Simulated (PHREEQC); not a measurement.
PHREEQC input (ion-association model, phreeqc.dat):

```
SOLUTION 1
  temp 25
  units mol/kgw
  pH 7 charge
  B 0.057
  S(6) 5.1e-05
  Na 0.000102
  Cl 0.25
  K 0.25
END
```

Output:

```
Initial solution 1.

-----------------------------Solution composition------------------------------

	Elements           Molality       Moles

	B                 5.700e-02   5.700e-02
	Cl                2.500e-01   2.500e-01
	K                 2.500e-01   2.500e-01
	Na                1.020e-04   1.020e-04
	S(6)              5.100e-05   5.100e-05

----------------------------Description of solution----------------------------

                                       pH  =   5.215      Charge balance
                                       pe  =   4.000
    Specific Conductance (µS/cm,  25°C)  = 28917
                        Density (g/cm³)  =   1.00988
                               Volume (L)  =   1.01218
                        Activity of water  =   0.991
                 Ionic strength (mol/kgw)  =   2.501e-01
                       Mass of water (kg)  =   1.000e+00
                 Total alkalinity (eq/kg)  =   2.970e-12
                       Temperature (°C)  =  25.00
                  Electrical balance (eq)  =  -3.482e-12
 Percent error, 100*(Cat-|An|)/(Cat+|An|)  =  -0.00
                               Iterations  =   6
                                  Total H  = 1.111834e+02
                                  Total O  = 5.567742e+01

----------------------------Distribution of species----------------------------

                                               Log       Log       Log    mole V
   Species          Molality    Activity  Molality  Activity     Gamma  cm³/mol

   H+              7.720e-06   6.091e-06    -5.112    -5.215    -0.103      0.00
   OH-             2.390e-09   1.646e-09    -8.622    -8.784    -0.162     -3.39
   H2O             5.551e+01   9.905e-01     1.744    -0.004     0.000     18.07
B             5.700e-02
   H3BO3           5.699e-02   6.037e-02    -1.244    -1.219     0.025     39.23
   H2BO3-          7.725e-06   5.703e-06    -5.112    -5.244    -0.132     (0)
Cl            2.500e-01
   Cl-             2.500e-01   1.747e-01    -0.602    -0.758    -0.156     18.51
H(0)          4.959e-22
   H2              2.480e-22   2.627e-22   -21.606   -21.581     0.025     28.61
K             2.500e-01
   K+              2.500e-01   1.737e-01    -0.602    -0.760    -0.158      9.38
   KSO4-           1.578e-05   1.156e-05    -4.802    -4.937    -0.135     34.55
Na            1.020e-04
   Na+             1.020e-04   7.523e-05    -3.991    -4.124    -0.132     -0.87
   NaSO4-          4.875e-09   3.571e-09    -8.312    -8.447    -0.135     18.06
   NaOH            1.169e-23   1.238e-23   -22.932   -22.907     0.025     (0)
O(0)          0.000e+00
   O2              0.000e+00   0.000e+00   -49.252   -49.227     0.025     30.40
S(6)          5.100e-05
   SO4-2           3.521e-05   9.473e-06    -4.453    -5.024    -0.570     16.28
   KSO4-           1.578e-05   1.156e-05    -4.802    -4.937    -0.135     34.55
   HSO4-           7.598e-09   5.610e-09    -8.119    -8.251    -0.132     40.70
   NaSO4-          4.875e-09   3.571e-09    -8.312    -8.447    -0.135     18.06

------------------------------Saturation indices-------------------------------

  Phase               SI** log IAP   log K(298 K,   1 atm)

  H2(g)           -18.48    -21.58   -3.10  H2
  H2O(g)           -1.51     -0.00    1.50  H2O
  Halite           -6.45     -4.88    1.57  NaCl
  O2(g)           -46.33    -49.23   -2.89  O2
  Sylvite          -2.42     -1.52    0.90  KCl

**For a gas, SI = log10(fugacity). Fugacity = pressure * phi / 1 atm.
  For ideal gases, phi = 1.
```

No solid was allowed to form. Rows of some solids may be left out of the saturation table. The pe isn't typed and stays at its default of 4, so the indices of metals, sulfur and redox gases mean little.
